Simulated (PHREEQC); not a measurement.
Solution (25 °C): 0.0092 mol FeCl3, 0.019 mol CuCl2, 0.0011 mol H2SO4 and 0.006 mol Na2SO4 per kg of water. Closed to the air; pH follows from the charge balance.

Computed with PHREEQC (ion-association model, phreeqc.dat).

Task: Give the saturation index SI = log(IAP/K) of Hematite (Fe2O3), Goethite (FeOOH), Halite (NaCl), Fe(OH)3(a) (Fe(OH)3), before anything precipitates. Which could form?

Result: Hematite +11.64; Goethite +4.81; Halite -4.91; Fe(OH)3(a) -1.08. Supersaturated: Hematite, Goethite. (pH 2.44.)
